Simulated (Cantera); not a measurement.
Feed: 1 mol SiH4, a varied amount of CH4, 3.8 mol H2, at 13.3 mbar.

Method: chemical equilibrium by Gibbs-energy minimisation in Cantera with the NASA 1993 tables (ideal gas, pure condensed phases). Candidate condensed phases: C, C6H6, C7H8, C8H18, Si, SiC; 87 gas species. Mutual solubility and eutectic melting of coexisting phases are not modelled. Equilibrium is a limit: real reactors are often held back by kinetics, nucleation or transport.

Stable condensed phases, one row left out:

```
T in K \ n(CH4) in mol
         0.21 0.24 0.28 0.32 0.37 0.42 0.48 0.55 0.63 0.72 0.83 0.95
   2398     A    A    A    A    A    A    A    A    A    A    A    B
   2323     C    C    A    A    A    A    A    A    A    A    A    A
   2173     C    C    C    C    C    C    C    C    C    C    A    A
   2098     C    C    C    C    C    C    C    C    C    C    C    A
   2023     C    C    C    C    C    C    C    C    C    C    C    C
   1948     C    C    C    C    C    C    C    C    C    C    C    C
   1873     C    C    C    C    C    C    C    C    C    C    C    C
   1798     C    C    C    C    C    C    C    C    C    C    C    C
```

A: SiC; B: C + SiC; C: Si + SiC.

Question: Give the row for 2248 K.

Answer: 0.21: Si + SiC; 0.24: Si + SiC; 0.28: Si + SiC; 0.32: Si + SiC; 0.37: Si + SiC; 0.42: Si + SiC; 0.48: Si + SiC; 0.55: Si + SiC; 0.63: SiC; 0.72: SiC; 0.83: SiC; 0.95: SiC.
